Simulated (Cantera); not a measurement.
Source: NASA polynomial tables (part measured, part estimated), evaluated in Cantera. Values are per mole of reaction as written; species without (g) are pure solids or liquids, kept so even where they would boil at 1 bar.

Q: Between 300 and 598 K, where is each reaction favourable under standard conditions?
- O₃(g) + 3 Mg(g) ⇌ 3 MgO
- Mg + I₂ ⇌ MgI₂
- 3 MgO + 3 I₂(g) ⇌ 3 MgI₂ + O₃(g)

A: 
- O₃(g) + 3 Mg(g) ⇌ 3 MgO: ΔG° is -2206 kJ at 300 K and -2028 kJ at 598 K; it stays negative (K > 1). ΔH° is -2380 kJ and ΔS° -589 J/K at 598 K.
- Mg + I₂ ⇌ MgI₂: ΔG° is -361 kJ at 300 K and -345 kJ at 598 K; it stays negative (K > 1). ΔH° is -389 kJ and ΔS° -73 J/K at 598 K.
- 3 MgO + 3 I₂(g) ⇌ 3 MgI₂ + O₃(g): ΔG° is 728 kJ at 300 K and 793 kJ at 598 K; it stays positive (K < 1). ΔH° is 670 kJ and ΔS° -206 J/K at 598 K.
